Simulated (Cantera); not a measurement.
What does this Cantera script print?

```python
import numpy as np
import cantera as ct

gas_names = """
    F2 SF6 Ca
""".split()
cond_names = """
    CaS(s) Ca(a) Ca(b) Ca(L) S(cr1) S(cr2) S(L)
""".split()


# ... load() reads the species with a 1 bar reference pressure and builds the phases ...
species = {s.name: s for s in load("nasa_gas.yaml", gas_names) + load("nasa_condensed.yaml", cond_names)}
# Each term lists the table entries of one substance; the one whose range holds T is used.
reactions = {
    '3 F2(g) + CaS = SF6(g) + Ca':
        [(-3, ['F2']), (-1, ['CaS(s)']), (1, ['SF6']), (1, ['Ca(a)', 'Ca(b)', 'Ca(L)'])],
    'CaS = S + Ca(g)':
        [(-1, ['CaS(s)']), (1, ['S(cr1)', 'S(cr2)', 'S(L)']), (1, ['Ca'])],
}


def pick(names, T):
    return next(species[n] for n in names if species[n].thermo.min_temp <= T <= species[n].thermo.max_temp)


results = []
for label, terms in reactions.items():
    print(label)
    print("     T/K   dH/kJ  dS/(J/K)   dG/kJ   log10 K")
    for T in [300, 448, 473, 498, 523, 548, 573]:
        used = [(nu, pick(names, T)) for nu, names in terms]
        dH = sum(nu * s.thermo.h(T) for nu, s in used) / 1e6
        dS = sum(nu * s.thermo.s(T) for nu, s in used) / 1e3
        dG = dH - T * dS / 1e3
        logK = -dG * 1e6 / (ct.gas_constant * T * np.log(10))
        results.append((label, T, dH, dS, dG, logK, [s.name for _, s in used]))
        print(f"{T:8g} {dH:8.1f} {dS:8.1f} {dG:8.1f} {logK:8.2f}")
```

Output:

```
3 F2(g) + CaS = SF6(g) + Ca
     T/K   dH/kJ  dS/(J/K)   dG/kJ   log10 K
     300   -747.3   -331.0   -648.0   112.83
     448   -748.5   -334.5   -598.7    69.80
     473   -748.5   -334.4   -590.3    65.19
     498   -748.4   -334.3   -581.9    61.04
     523   -748.3   -334.0   -573.6    57.29
     548   -748.1   -333.7   -565.2    53.88
     573   -747.9   -333.4   -556.9    50.77
CaS = S + Ca(g)
     T/K   dH/kJ  dS/(J/K)   dG/kJ   log10 K
     300    651.0    130.3    611.9  -106.54
     448    653.3    136.0    592.3   -69.06
     473    653.6    136.6    588.9   -65.04
     498    653.8    137.2    585.5   -61.41
     523    654.1    137.7    582.1   -58.13
     548    654.4    138.2    578.6   -55.15
     573    654.5    138.5    575.2   -52.43
```

Cantera with NASA thermochemical tables; ideal gases at 1 bar, condensed phases pure. Condensed species are held in their standard states even where they would react or evaporate.
